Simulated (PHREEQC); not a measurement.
Solution (20 °C): 0.00048 mol H3AsO3, 1.3 mol NaOH and 0.00041 mol K2HPO4 per kg of water. It is in equilibrium with CO2 at log p = 0 (atm). Otherwise closed; pH follows from the charge balance.

Computed with PHREEQC (ion-association model, wateq4f.dat).

**Question.** The ionic strength comes out as 1.06 mol/kgw. What activity coefficients do HCO3-, H2PO4-, HPO4-2, NaHPO4-, H2AsO3- get?

**Answer.** HCO3- 0.65, H2PO4- 0.65, HPO4-2 0.17, NaHPO4- 0.65, H2AsO3- 0.80.

Precipitation was switched off in this run. The solution is supersaturated, for example in Nahcolite, so a real one may precipitate; this is no full list. The ionic strength is past about 0.7 mol/kgw, beyond the range of this activity model, so the values are rough. Complexes and solids missing from the database can't appear. H3PO4, which wateq4f.dat lacks, is added to it with the constant of phreeqc.dat.
